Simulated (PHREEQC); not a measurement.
**Spent oxide etchant (model solution)**

Consider water at 20 °C with 0.0062 mol/kgw HF, 0.00027 mol/kgw H2SiF6, 0.0071 mol/kgw H3BO3 and 0.0032 mol/kgw H2SO4. Closed to the air; pH follows from the charge balance.

Model: ion-association model, phreeqc.dat, run in PHREEQC.

Problem. Give the saturation index SI = log(IAP/K) of Quartz (SiO2), Chalcedony (SiO2), SiO2(a) (SiO2), before anything precipitates. Which could form?

Solution. Quartz +0.20; Chalcedony -0.25; SiO2(a) -1.11. Supersaturated: Quartz. (pH 2.18.)

SiF6-2 is the database's only silicon fluoride. Real BF4- forms and hydrolyses slowly; the run takes it at equilibrium.

A positive SI says that a solid can form, not how fast.
